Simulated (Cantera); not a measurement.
An isothermal, constant-pressure homogeneous reactor starts with 2.42 % C₂H₆, 0.621 % O₂, 97.0 % N₂, equivalence ratio 14, at 1600 K and 1.00 bar.

Cantera simulation using GRI-Mech 3.0 (53 species, 325 reactions); the numbers are that mechanism's predictions, not measurements. GRI-Mech 3.0 stops at C3 and has no aromatics, soot or wall deposition, so with more carbon than oxygen in the feed, carbon stays in small species such as C2H2 where larger ones or solid carbon would form.

Predict: x(C₂H₆) at 10.0 s; x(C₂H) at 10.0 s; x(H₂) at 10.0 s.


```json
{
 "x(C₂H₆) at 10.0 s": "5.81e-8 (gas-phase equilibrium 3.72e-9)",
 "x(C₂H) at 10.0 s": "1.44e-8 (gas-phase equilibrium 2.43e-9)",
 "x(H₂) at 10.0 s": "0.0490 (gas-phase equilibrium 0.0515)"
}
```
